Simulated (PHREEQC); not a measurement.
**Buffer: an equilibrium model**

Dissolve 3.9 mmol/kgw NaH2PO4, 30 mmol/kgw Na2CO3 and 6.7 mmol/kgw KCl at 20 °C. Closed to the air; pH follows from the charge balance.

Model: ion-association model, phreeqc.dat, run in PHREEQC.

```json
{
 "pH": "10.71",
 "ionic_strength": "0.0872 mol/kgw",
 "specific_conductance": "5190 µS/cm",
 "density": "1.002 g/cm³",
 "total_alkalinity": "60.0 meq/kg"
}
```

```tsv
species	molality	activity	log γ
Na+	0.0573	0.0455	-0.100
CO3-2	0.0190	0.00770	-0.392
Cl-	0.00670	0.00521	-0.109
K+	0.00668	0.00518	-0.110
NaCO3-	0.00639	0.00505	-0.102
HCO3-	0.00452	0.00361	-0.098
HPO4-2	0.00347	0.00137	-0.403
OH-	0.000448	0.000347	-0.112
PO4-3	0.000264	2.83e-5	-0.969
NaHPO4-	0.000152	0.000122	-0.098
NaHCO3	9.30e-5	9.49e-5	0.009
```

Precipitation was switched off in this run. Species that the database lacks are ignored.
